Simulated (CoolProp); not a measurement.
The fluid at 298.15 K and 1.69 MPa is throttled through a valve to 0.522 MPa with no heat exchange. The same conditions are run with several fluids, on thermodynamics alone (safety and materials aside).

Values from CoolProp's reference Helmholtz-energy equation of state of each fluid (C3F8 (R218): Lemmon 2006; ethylbenzene: Zhou 2012; n-perfluorobutane: Gao 2022; R11: Jacobsen 1992; acetone: Lemmon 2006).

```json
[
 {"fluid": "C3F8 (R218)", "temperature change (K)": "-17.7", "final phase": "two-phase, vapour fraction 0.230", "final density (kg/m³)": "196"},
 {"fluid": "ethylbenzene", "temperature change (K)": "+0.5", "final phase": "liquid", "final density (kg/m³)": "862"},
 {"fluid": "n-perfluorobutane", "temperature change (K)": "+0.2", "final phase": "liquid", "final density (kg/m³)": "1500"},
 {"fluid": "R11", "temperature change (K)": "+0.5", "final phase": "liquid", "final density (kg/m³)": "1480"},
 {"fluid": "acetone", "temperature change (K)": "+0.4", "final phase": "liquid", "final density (kg/m³)": "785"}
]
```
